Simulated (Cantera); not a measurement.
What does this Cantera script print?

```python
import numpy as np
import cantera as ct

gas_names = """
    F FO FO2 F2 F2O FS2F,fluorodisu H HF HOF HO2 HSO3F H2 H2F2 H2O H2O2 H2S H2SO4 H3F3 H4F4 H5F5 H6F6
    H7F7 O OH O2 O3 S SF SF2 SF3 SF4 SF5 SF6 SH SO SOF2 SO2 SO2F2 SO3 S2 S2F2,thiothiony S2O S8
""".split()
cond_names = """
    H2O(s) H2O(L) H2SO4(L) S(cr1) S(cr2) S(L)
""".split()


# ... load() reads the species with a 1 bar reference pressure and builds the phases ...
atoms = {
    'SF6': {'S': 1, 'F': 6},
    'H2O': {'H': 2, 'O': 1},
    'O2': {'O': 2},
    'SO2': {'S': 1, 'O': 2},
}
top_T = {}  # K; cautious upper limits of use, not melting points


# ... equilibrate(T, P, feed) seeds the gas with the atoms and calls Mixture.equilibrate('TP', solver="vcs", rtol=1e-11, max_steps=5000) ...
results = []
feed = {'SF6': 1, 'H2O': 1.4, 'O2': 0.25, 'SO2': 0.064}  # mol
T = 723  # K
P = 1400  # Pa
mix = equilibrate(T, P, feed)
results.append((T, P, feed, dict(zip(mix.species_names, mix.species_moles))))
x = sorted(zip(gas.X, gas.species_names), reverse=True)
print(f"T = {T:g} K  P = {P:g} Pa  gas = {mix.phase_moles(0):.4g} mol")
print("   x: " + "  ".join(f"{s} {v:.3e}" for v, s in x if v > 1e-05))
print("   condensed (mol): " + ("  ".join(f"{mix.phase(i).name} {mix.phase_moles(i):.4g}"
      for i in range(1, mix.n_phases) if mix.phase_moles(i) > 1e-12) or "none"))
```

Output:

```
T = 723 K  P = 1400 Pa  gas = 4.082 mol
   x: HF 6.859e-01  SO2F2 1.950e-01  SF6 6.565e-02  O2 5.341e-02
   condensed (mol): none
```

Method: chemical equilibrium by Gibbs-energy minimisation in Cantera with the NASA 1993 tables (ideal gas, pure condensed phases).
